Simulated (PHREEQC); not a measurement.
Alkaline etch or developer (model solution)

Dissolve 0.0104 mol LiOH, 2e-05 mol Na2SiO3 and 0.00118 mol K2CO3 per kg of water at 25 °C. Closed to the air; pH follows from the charge balance.

Model: ion-association model, wateq4f.dat, run in PHREEQC.

Give the saturation index SI = log(IAP/K) of Quartz (SiO2), Chalcedony (SiO2), SiO2(a) (SiO2), before anything precipitates. Which could form?

Quartz -2.94; Chalcedony -3.37; SiO2(a) -4.21. All of them are undersaturated. (pH 11.96.)
